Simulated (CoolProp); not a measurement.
Values from CoolProp's reference Helmholtz-energy equation of state, Akasaka 2012.

**Question.** For CF3OCH3 (HFE-143m), give the phase and the density (kg/m³) at 309.9 K and 4320 kPa.

**Answer.** 
- 309.9 K and 4320 kPa: liquid; density 1070
